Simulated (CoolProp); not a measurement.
A single-stage vapour-compression cycle with the fluid: evaporating at 306.15 K (dew point), condensing at 332.15 K (bubble point), superheat 10 K, subcooling 8 K, compressor efficiency 0.8, no pressure losses. The same conditions are run with several fluids, on thermodynamics alone (safety and materials aside).

The numbers come from the reference Helmholtz-energy equation of state of each fluid (cis-2-butene: Lemmon 2005; R1234yf: Lemmon 2022; C3F8 (R218): Lemmon 2006; isobutene: Lemmon 2005; chloromethane (R40): Thol 2014; sulfur dioxide: Gao 2016) in CoolProp.

```csv
fluid,cooling COP,pressure ratio,discharge temperature (K),refrigerating effect (kJ/kg),volumetric capacity (kJ/m³)
cis-2-butene,8.96,2.06,346.5,358,2260
R1234yf,8.33,1.89,342.3,123,5490
C3F8 (R218),7.55,1.86,338.2,58.2,5770
isobutene,8.87,1.98,343.3,323,2930
chloromethane (R40),8.59,1.92,368.3,344,5380
sulfur dioxide,8.63,2.11,379.1,330,4400
```
